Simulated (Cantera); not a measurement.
A closed system holds: 1 mol CO, 0.45 mol NH3, equilibrated at 900 K and 0.00410 bar.

Cantera equilibrium calculation (NASA polynomials, part measured and part estimated; ideal gas, pure solids and liquids). Kinetics and transport are ignored.

```json
[
 {"species": "CO", "before": "0.517", "after": "0.955"},
 {"species": "CO2", "before": "0.00611", "after": "0.0209"},
 {"species": "H2", "before": "0.356", "after": "0.0178"},
 {"species": "N2", "before": "0.119", "after": "0.00598"},
 {"species": "CH4", "before": "0.000162", "after": "4.04e-7"},
 {"species": "H2O", "before": "0.00183", "after": "0.000169"},
 {"species": "C(graphite), mol", "before": "0.0147", "after": "0.0211"}
]
```
Gas species are given as mole fractions.

Task: What was changed between the two runs?
A) pressure from 0.00410 bar to 0.0133 bar
B) temperature from 900 K to 1950 K
C) NH3 from 0.45 to 0.012 mol
D) temperature from 900 K to 2375 K

Result: C, NH3 from 0.45 to 0.012 mol
